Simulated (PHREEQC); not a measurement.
Part of a PHREEQC output (ion-association model, wateq4f.dat) (species under 1e-09 mol/kgw left out):

```
Initial solution 1.

-----------------------------Solution composition------------------------------

	Elements           Molality       Moles

	K                 5.000e-04   5.000e-04
	Na                1.500e-02   1.500e-02
	Si                2.500e-04   2.500e-04

----------------------------Description of solution----------------------------

                                       pH  =  12.127      Charge balance
                                       pe  =   4.000
                        Activity of water  =   0.999
                 Ionic strength (mol/kgw)  =   1.553e-02
                       Mass of water (kg)  =   1.000e+00
                 Total alkalinity (eq/kg)  =   1.550e-02
                       Temperature (°C)  =  25.00
                  Electrical balance (eq)  =   2.429e-17
 Percent error, 100*(Cat-|An|)/(Cat+|An|)  =   0.00
                               Iterations  =  10
                                  Total H  = 1.110284e+02
                                  Total O  = 5.552244e+01

----------------------------Distribution of species----------------------------

                                               Log       Log       Log    mole V
   Species          Molality    Activity  Molality  Activity     Gamma  cm³/mol

   OH-             1.522e-02   1.339e-02    -1.818    -1.873    -0.056     (0)
   H2O             5.551e+01   9.995e-01     1.744    -0.000     0.000     18.07
K             5.000e-04
   K+              5.000e-04   4.402e-04    -3.301    -3.356    -0.055     (0)
Na            1.500e-02
   Na+             1.500e-02   1.326e-02    -1.824    -1.877    -0.053     (0)
Si            2.500e-04
   H3SiO4-         2.204e-04   1.944e-04    -3.657    -3.711    -0.055     (0)
   H2SiO4-2        2.859e-05   1.770e-05    -4.544    -4.752    -0.208     (0)
   H4SiO4          9.813e-07   9.848e-07    -6.008    -6.007     0.002     (0)

------------------------------Saturation indices-------------------------------

  Phase               SI** log IAP   log K(298 K,   1 atm)

  Chalcedony       -2.45     -6.01   -3.55  SiO2
  Cristobalite     -2.42     -6.01   -3.59  SiO2
  H2(g)           -32.25    -35.40   -3.15  H2
  H2O(g)           -1.51     -0.00    1.51  H2O
  O2(g)           -18.68    -21.57   -2.89  O2
  Quartz           -2.03     -6.01   -3.98  SiO2
  Silicagel        -2.99     -6.01   -3.02  SiO2
  SiO2(a)          -3.29     -6.01   -2.71  SiO2

**For a gas, SI = log10(fugacity). Fugacity = pressure * phi / 1 atm.
  For ideal gases, phi = 1.
```

Q: What share of the Si does its main species hold, and what mean charge does dissolved Si carry?

A: H3SiO4- holds 88 % of the Si; over all its species the charge per Si is -1.11.

Precipitation was switched off in this run. Rows of some solids may be left out of the saturation table. The pe isn't typed and stays at its default of 4, so the indices of metals, sulfur and redox gases mean little.
